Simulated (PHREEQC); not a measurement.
Copper plating or etch bath

Consider water at 90 °C and 300 atm with 0.0025 mol CuSO4, 0.26 mol H2SO4 and 0.0016 mol FeCl3 per kg of water. Closed to the air; pH follows from the charge balance.

The numbers come from PHREEQC with the ion-association model, phreeqc.dat.

Give the saturation index SI = log(IAP/K) of Goethite (FeOOH), Hematite (Fe2O3), before anything precipitates. Which could form?

Goethite -0.45; Hematite +1.33. Supersaturated: Hematite. (pH 0.69.)

Under pressure, the constants of complexes without a molar volume in the database are unreliable. Away from 25 °C the constants follow the database's enthalpies or fits; those with neither stay at their 25 °C values.
